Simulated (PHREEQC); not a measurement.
A solution holds 6.5 mmol/kgw SrCl2, 1.1 mmol/kgw Na2SO4 and 31 mmol/kgw MgSO4, at 20 °C. Closed to the air; pH follows from the charge balance.

Equilibrium calculation in PHREEQC: ion-association model, phreeqc.dat.

The ionic strength comes out as 0.0916 mol/kgw. What activity coefficients do NaSO4-, Sr+2, Cl-, Mg+2, SO4-2 get?

NaSO4- 0.79, Sr+2 0.41, Cl- 0.77, Mg+2 0.42, SO4-2 0.39.

Precipitation was switched off in this run. Examples of supersaturated solids here: Celestite. Others may be too. Complexes and solids missing from the database can't appear.
